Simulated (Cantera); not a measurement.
A closed system holds: 1 mol SiC, 0.036 mol Si, 0.027 mol N2.

Method: chemical equilibrium by Gibbs-energy minimisation in Cantera with the NASA 1993 tables (ideal gas, pure condensed phases). Candidate condensed phases: C, Si, SiC, Si3N4; 20 gas species. Mutual solubility and eutectic melting of coexisting phases are not modelled. The numbers say what is thermodynamically allowed, not how fast it happens.

What condenses at these points (T in °C, P in Pa): (2725, 63000); (2625, 250); (2650, 16); (2550, 16000); (2575, 4000); (2625, 1000); (2550, 4000); (2650, 16000)?


```
T (°C)  P in Pa  condensed phases  Si condensed (%)
------  -------  ----------------  ----------------
2725      63000          Si + SiC              98.5
2625        250                 C               0.0
2650         16          gas only               0.0
2550      16000          Si + SiC              98.0
2575       4000                 C               0.0
2625       1000                 C               0.0
2550       4000           C + SiC              72.8
2650      16000               SiC              93.7
```
